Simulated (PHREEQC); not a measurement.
PHREEQC input (Pitzer model, pitzer.dat):

```
SOLUTION 1
  temp 30
  units mol/kgw
  pH 7 charge
  Cl 0.036
  Mg 0.103
  C(4) 0.031
  Na 0.031
  S(6) 0.085
END
```

Output (species under 1e-10 mol/kgw left out):

```
Initial solution 1.

-----------------------------Solution composition------------------------------

	Elements           Molality       Moles

	C(4)              3.100e-02   3.100e-02
	Cl                3.600e-02   3.600e-02
	Mg                1.030e-01   1.030e-01
	Na                3.100e-02   3.100e-02
	S(6)              8.500e-02   8.500e-02

----------------------------Description of solution----------------------------

                                       pH  =   7.567      Charge balance
                                       pe  =   4.000
    Specific Conductance (µS/cm,  30°C)  = 18920
                        Density (g/cm³)  =   1.00926
                               Volume (L)  =   1.00523
                        Activity of water  =   0.996
                 Ionic strength (mol/kgw)  =   4.234e-01
                       Mass of water (kg)  =   1.000e+00
                 Total alkalinity (eq/kg)  =   3.100e-02
                       Total CO2 (mol/kg)  =   3.100e-02
                       Temperature (°C)  =  30.00
                  Electrical balance (eq)  =   1.248e-09
 Percent error, 100*(Cat-|An|)/(Cat+|An|)  =   0.00
                               Iterations  =  13
                         Gamma iterations  =   4
                      Osmotic coefficient  =   0.70145
                         Density of water  =   0.99564
                                  Total H  = 1.110416e+02
                                  Total O  = 5.593829e+01

----------------------------Distribution of species----------------------------

                                                    MacInnes  MacInnes
                                MacInnes       Log       Log       Log    mole V
   Species          Molality    Activity  Molality  Activity     Gamma  cm³/mol

   OH-             1.031e-06   5.392e-07    -5.987    -6.268    -0.282     -2.88
   H+              4.075e-08   2.713e-08    -7.390    -7.567    -0.177      0.00
   H2O             5.551e+01   9.964e-01     1.744    -0.002     0.000     18.09
C(4)          3.100e-02
   HCO3-           2.914e-02   1.739e-02    -1.536    -1.760    -0.224     26.34
   CO2             9.316e-04   9.843e-04    -3.031    -3.007     0.024     34.68
   MgCO3           6.204e-04   6.204e-04    -3.207    -3.207     0.000    -17.09
   CO3-2           3.075e-04   3.226e-05    -3.512    -4.491    -0.979     -0.71
Cl            3.600e-02
   Cl-             3.600e-02   2.380e-02    -1.444    -1.623    -0.180     18.77
Mg            1.030e-01
   Mg+2            1.024e-01   2.111e-02    -0.990    -1.676    -0.686    -20.77
   MgCO3           6.204e-04   6.204e-04    -3.207    -3.207     0.000    -17.09
   MgOH+           2.790e-06   1.849e-06    -5.554    -5.733    -0.179     (0)
Na            3.100e-02
   Na+             3.100e-02   2.221e-02    -1.509    -1.653    -0.145     -0.48
S(6)          8.500e-02
   SO4-2           8.500e-02   1.089e-02    -1.071    -1.963    -0.892     17.97
   HSO4-           4.777e-08   3.237e-08    -7.321    -7.490    -0.169     41.15

------------------------------Saturation indices-------------------------------

  Phase               SI** log IAP   log K(303 K,   1 atm)

  Bischofite       -9.46     -4.93    4.53  MgCl2:6H2O
  Brucite          -3.39    -14.21  -10.82  Mg(OH)2
  Burkeite        -17.57    -18.34   -0.77  Na6CO3(SO4)2
  CO2(g)           -1.48     -3.01   -1.52  CO2
  Epsomite         -1.84     -3.65   -1.81  MgSO4:7H2O
  H2O(g)           -1.38     -0.00    1.38  H2O
  Halite           -4.87     -3.28    1.59  NaCl
  Hexahydrite      -2.07     -3.65   -1.58  MgSO4:6H2O
  Kieserite        -3.28     -3.64   -0.36  MgSO4:H2O
  Leonhardite      -2.76     -3.64   -0.89  MgSO4:4H2O
  Magnesite         1.69     -6.17   -7.85  MgCO3
  MgCl2_2H2O      -19.07     -4.93   14.15  MgCl2:2H2O
  MgCl2_4H2O      -11.81     -4.93    6.88  MgCl2:4H2O
  Mirabilite       -4.25     -5.29   -1.03  Na2SO4:10H2O
  Nahcolite        -2.97    -13.71  -10.74  NaHCO3
  Natron           -6.99     -7.81   -0.82  Na2CO3:10H2O
  Pentahydrite     -2.36     -3.65   -1.28  MgSO4:5H2O
  Thenardite       -4.95     -5.27   -0.32  Na2SO4
  Trona           -10.13    -21.51  -11.38  Na3H(CO3)2:2H2O

**For a gas, SI = log10(fugacity). Fugacity = pressure * phi / 1 atm.
  For ideal gases, phi = 1.
```

This is a speciation only: nothing precipitates in the calculation. Examples of supersaturated solids here: Magnesite (slow to form). Others may be too. Rows of some solids may be left out of the saturation table. The pe isn't typed and stays at its default of 4, so the indices of metals, sulfur and redox gases mean little.
